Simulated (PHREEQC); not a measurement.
Consider water at 20 °C with 0.18 mol NaHCO3 and 0.005 mol K2HPO4 per kg of water. Closed to the air; pH follows from the charge balance.

Model: ion-association model, wateq4f.dat, run in PHREEQC.

### Question
Give the saturation index SI = log(IAP/K) of Natron (Na2CO3:10H2O), Nahcolite (NaHCO3), before anything precipitates. Which could form?

### Answer
Natron -3.57; Nahcolite -1.21. All of them are undersaturated. (pH 8.02.)

H3PO4, which wateq4f.dat lacks, is added to it with the constant of phreeqc.dat.
